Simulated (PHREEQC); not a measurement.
Dissolve 41 mmol/kgw NH4HF2, 0.075 mmol/kgw H2SiF6, 12 mmol/kgw HBF4 and 140 mmol/kgw H2SO4 at 65 °C. Closed to the air; pH follows from the charge balance.

The numbers come from PHREEQC with the ion-association model, phreeqc.dat.

**Question.** Give the saturation index SI = log(IAP/K) of SiO2(a) (SiO2), Quartz (SiO2), before anything precipitates. Which could form?

**Answer.** SiO2(a) -5.53; Quartz -4.50. All of them are undersaturated. (pH 1.00.)

At this temperature some constants are extrapolated from 25 °C, and those without enthalpy data are left unchanged. SiF6-2 is the database's only silicon fluoride. Real BF4- forms and hydrolyses slowly; the run takes it at equilibrium.

A positive SI says that a solid can form, not how fast.
